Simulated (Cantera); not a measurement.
A freely propagating, adiabatic, planar premixed flame of C2H4 : O2 : N2 = 1 : 3 : 11.3 (molar parts), unburnt at 425 K and 93000 Pa; mixture-averaged transport, grid criteria slope 0.08 and curve 0.16, no radiation.

Detailed kinetics in Cantera: GRI-Mech 3.0 (53 species, 325 reactions). GRI-Mech 3.0 was tuned for natural gas; its chemistry of ethylene as a main component is partial and can be far from experiment. Burning velocities carry a grid error of a few per cent, more on coarse grids.

x: mole fraction of selected species; z is measured from the peak of heat release.

```
z (mm)   T (K)  u (m/s)   x C2H4    x O2   x CH2CO     x CH4      x CO      x OH
-------  -----  -------  -------  ------  --------  --------  --------  --------
-0.780     425     1.48   0.0653   0.196     <1e-8   1.48e-8   1.54e-7     <1e-8
-0.520     425     1.48   0.0653   0.196     <1e-8   3.92e-7   4.75e-6     <1e-8
-0.390     426     1.48   0.0652   0.196   1.02e-7   2.66e-6   3.58e-5   2.23e-8
-0.260     437     1.53   0.0649   0.194   2.67e-6   2.92e-5  0.000454   6.38e-7
-0.130     692     2.45   0.0566   0.175  0.000266  0.000609    0.0120  0.000116
-0.0650   1146     4.14   0.0357   0.136   0.00165   0.00144    0.0387  0.000801
0         1586     5.83   0.0112  0.0898   0.00256   0.00109    0.0704   0.00252
0.0650    1826     6.77  0.00128  0.0585  0.000916  0.000301    0.0836   0.00551
0.130     1903     7.05  5.86e-5  0.0434  0.000126   3.93e-5    0.0784   0.00806
0.260     1954     7.19  5.46e-8  0.0331   7.66e-7   2.88e-7    0.0631   0.00983
0.520     2016     7.36    <1e-8  0.0279     <1e-8     <1e-8    0.0508    0.0105
1.04      2092     7.59    <1e-8       …     <1e-8     <1e-8         …    0.0105
2.08      2181     7.87    <1e-8       …     <1e-8     <1e-8         …    0.0100
```

**Question.** Complete the blanks.

**Answer.** 
- 1.04, x O2: 0.0249
- 1.04, x CO: 0.0455
- 2.08, x O2: 0.0221
- 2.08, x CO: 0.0416
